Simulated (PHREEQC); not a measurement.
0.035 mol of Pyrite (FeS2) reacts with 1 kg of water holding 0.008 mol/kgw NaOH at 25 °C by the database's rate law, with log area 0.9 (m² per mol), exponents 0.67, 0.5 (O2) and -0.11 (H+). Oxygen alone is held at its pressure in air (log pO2 = -0.68). CO2 from the air is kept out. Solids allowed: Fe(OH)3(a). Others were left out.

Base run: PHREEQC, ion-association model, phreeqc.dat. Each further column changes one thing. The table gives dissolved Fe (mol/kgw).

| time (s) | base | surface area ten times larger |
|---|---|---|
| 1000 | 5.86e-7 | 5.86e-6 |
| 1580 | 9.25e-7 | 9.25e-6 |
| 2510 | 1.47e-6 | 1.47e-5 |
| 6310 | 3.70e-6 | 1.51e-5 |
| 10000 | 5.86e-6 | 1.49e-5 |
| 15800 | 9.25e-6 | 1.47e-5 |
| 39800 | 1.52e-5 | … |
| 63100 | 1.51e-5 | 1.26e-5 |
| 100000 | 1.49e-5 | 1.10e-5 |
| 158000 | 1.47e-5 | … |
| 251000 | 1.42e-5 | 4.82e-6 |
| 631000 | 1.26e-5 | … |
| 1000000 | 1.10e-5 | … |

Q: What belongs in the gaps?

A: 
- 39800, surface area ten times larger: 1.36e-5
- 158000, surface area ten times larger: 8.53e-6
- 631000, surface area ten times larger: 0.000164
- 1000000, surface area ten times larger: 0.000465
